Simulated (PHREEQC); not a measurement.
Part of a PHREEQC output (ion-association model, wateq4f.dat) (species under 1e-09 mol/kgw left out):

```
Initial solution 1.

-----------------------------Solution composition------------------------------

	Elements           Molality       Moles

	Na                1.800e-01   1.800e-01
	S(6)              2.940e-03   2.940e-03
	Zn                2.400e-03   2.400e-03

----------------------------Description of solution----------------------------

                                       pH  =  13.086      Charge balance
                                       pe  =   4.000
                        Activity of water  =   0.994
                 Ionic strength (mol/kgw)  =   1.837e-01
                       Mass of water (kg)  =   1.000e+00
                 Total alkalinity (eq/kg)  =   1.789e-01
                       Temperature (°C)  =  25.00
                  Electrical balance (eq)  =  -4.317e-11
 Percent error, 100*(Cat-|An|)/(Cat+|An|)  =  -0.00
                               Iterations  =  12
                                  Total H  = 1.111914e+02
                                  Total O  = 5.569690e+01

----------------------------Distribution of species----------------------------

                                               Log       Log       Log    mole V
   Species          Molality    Activity  Molality  Activity     Gamma  cm³/mol

   OH-             1.698e-01   1.212e-01    -0.770    -0.917    -0.146     (0)
   H2O             5.551e+01   9.940e-01     1.744    -0.003     0.000     18.07
Na            1.800e-01
   Na+             1.794e-01   1.342e-01    -0.746    -0.872    -0.126     (0)
   NaSO4-          6.251e-04   4.697e-04    -3.204    -3.328    -0.124     (0)
S(6)          2.940e-03
   SO4-2           2.315e-03   6.984e-04    -2.635    -3.156    -0.520     (0)
   NaSO4-          6.251e-04   4.697e-04    -3.204    -3.328    -0.124     (0)
Zn            2.400e-03
   Zn(OH)4-2       1.961e-03   6.206e-04    -2.708    -3.207    -0.500     (0)
   Zn(OH)3-        4.313e-04   3.235e-04    -3.365    -3.490    -0.125     (0)
   Zn(OH)2         8.100e-06   8.450e-06    -5.091    -5.073     0.018     (0)

------------------------------Saturation indices-------------------------------

  Phase               SI** log IAP   log K(298 K,   1 atm)

  Bianchite       -15.75    -17.51   -1.76  ZnSO4:6H2O
  Goslarite       -15.55    -17.51   -1.96  ZnSO4:7H2O
  H2(g)           -34.17    -37.32   -3.15  H2
  H2O(g)           -1.51     -0.00    1.51  H2O
  Mirabilite       -3.81     -4.93   -1.11  Na2SO4:10H2O
  O2(g)           -14.85    -17.74   -2.89  O2
  Thenardite       -4.72     -4.90   -0.18  Na2SO4
  Zincite(c)        0.69     11.83   11.14  ZnO
  Zincosite       -20.50    -17.49    3.01  ZnSO4
  Zn(OH)2-a        -0.62     11.83   12.45  Zn(OH)2
  Zn(OH)2-b         0.08     11.83   11.75  Zn(OH)2
  Zn(OH)2-c        -0.37     11.83   12.20  Zn(OH)2
  Zn(OH)2-e         0.33     11.83   11.50  Zn(OH)2
  Zn(OH)2-g         0.12     11.83   11.71  Zn(OH)2
  Zn2(OH)2SO4     -13.17     -5.67    7.50  Zn2(OH)2SO4
  Zn3O(SO4)2      -42.18    -23.16   19.02  ZnO:2ZnSO4
  Zn4(OH)6SO4     -10.41     17.99   28.40  Zn4(OH)6SO4
  ZnMetal         -48.10    -22.34   25.76  Zn
  ZnO(a)            0.52     11.83   11.31  ZnO
  ZnSO4:H2O       -16.93    -17.50   -0.57  ZnSO4:H2O

**For a gas, SI = log10(fugacity). Fugacity = pressure * phi / 1 atm.
  For ideal gases, phi = 1.
```

**Question.** What share of the Zn does its main species hold, and what mean charge does dissolved Zn carry?

**Answer.** Zn(OH)4-2 holds 82 % of the Zn; over all its species the charge per Zn is -1.81.

No solid was allowed to form. The solution is supersaturated, for example in Zn(OH)2-e, Zincite(c) (slow to form), so a real one may precipitate; this is no full list. Rows of some solids may be left out of the saturation table. The pe isn't typed and stays at its default of 4, so the indices of metals, sulfur and redox gases mean little.
